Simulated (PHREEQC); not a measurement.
PHREEQC input (ion-association model, wateq4f.dat):

```
SOLUTION 1
  temp 25
  units mol/kgw
  pH 7 charge
  Cl 0.00068
  Pb 0.00034
  N(5) 0.14
  K 0.14
END
```

Output (species under 1e-10 mol/kgw left out):

```
Initial solution 1.

-----------------------------Solution composition------------------------------

	Elements           Molality       Moles

	Cl                6.800e-04   6.800e-04
	K                 1.400e-01   1.400e-01
	N(5)              1.400e-01   1.400e-01
	Pb                3.400e-04   3.400e-04

----------------------------Description of solution----------------------------

                                       pH  =   5.920      Charge balance
                                       pe  =   4.000
                        Activity of water  =   0.995
                 Ionic strength (mol/kgw)  =   1.407e-01
                       Mass of water (kg)  =   1.000e+00
                 Total alkalinity (eq/kg)  =   7.781e-17
                       Temperature (°C)  =  25.00
                  Electrical balance (eq)  =   2.107e-15
 Percent error, 100*(Cat-|An|)/(Cat+|An|)  =   0.00
                               Iterations  =   5
                                  Total H  = 1.110124e+02
                                  Total O  = 5.592622e+01

----------------------------Distribution of species----------------------------

                                               Log       Log       Log    mole V
   Species          Molality    Activity  Molality  Activity     Gamma  cm³/mol

   H+              1.481e-06   1.201e-06    -5.830    -5.920    -0.091      0.00
   OH-             1.128e-08   8.293e-09    -7.948    -8.081    -0.134     (0)
   H2O             5.551e+01   9.952e-01     1.744    -0.002     0.000     18.07
Cl            6.800e-04
   Cl-             6.782e-04   5.009e-04    -3.169    -3.300    -0.132     (0)
   PbCl+           1.789e-06   1.365e-06    -5.747    -5.865    -0.118     (0)
   PbCl2           1.049e-09   1.084e-09    -8.979    -8.965     0.014     (0)
K             1.400e-01
   K+              1.400e-01   1.034e-01    -0.854    -0.985    -0.132     (0)
N(5)          1.400e-01
   NO3-            1.399e-01   1.014e-01    -0.854    -0.994    -0.140     (0)
   PbNO3+          1.346e-04   1.026e-04    -3.871    -3.989    -0.118     (0)
Pb            3.400e-04
   Pb+2            2.022e-04   6.844e-05    -3.694    -4.165    -0.470     (0)
   PbNO3+          1.346e-04   1.026e-04    -3.871    -3.989    -0.118     (0)
   PbCl+           1.789e-06   1.365e-06    -5.747    -5.865    -0.118     (0)
   PbOH+           1.449e-06   1.105e-06    -5.839    -5.956    -0.118     (0)
   Pb2OH+3         1.938e-08   1.694e-09    -7.713    -8.771    -1.058     (0)
   PbCl2           1.049e-09   1.084e-09    -8.979    -8.965     0.014     (0)
   Pb(OH)2         3.449e-10   3.562e-10    -9.462    -9.448     0.014     (0)

------------------------------Saturation indices-------------------------------

  Phase               SI** log IAP   log K(298 K,   1 atm)

  Cotunnite        -6.00    -10.77   -4.77  PbCl2
  H2(g)           -19.84    -22.99   -3.15  H2
  H2O(g)           -1.51     -0.00    1.51  H2O
  Litharge         -5.05      7.67   12.72  PbO
  Massicot         -5.24      7.67   12.91  PbO
  Minium          -30.83     42.86   73.69  Pb3O4
  O2(g)           -43.51    -46.40   -2.89  O2
  Pb(OH)2          -0.48      7.67    8.15  Pb(OH)2
  Pb2O(OH)2       -10.85     15.35   26.20  PbO:Pb(OH)2
  Pb2O3           -25.85     35.19   61.04  Pb2O3
  PbMetal         -16.43    -12.16    4.27  Pb
  PbO:0.3H2O       -5.31      7.67   12.98  PbO:0.33H2O
  Plattnerite     -21.79     27.51   49.30  PbO2

**For a gas, SI = log10(fugacity). Fugacity = pressure * phi / 1 atm.
  For ideal gases, phi = 1.
```

Precipitation was switched off in this run. Rows of some solids may be left out of the saturation table. The pe isn't typed and stays at its default of 4, so the indices of metals, sulfur and redox gases mean little.
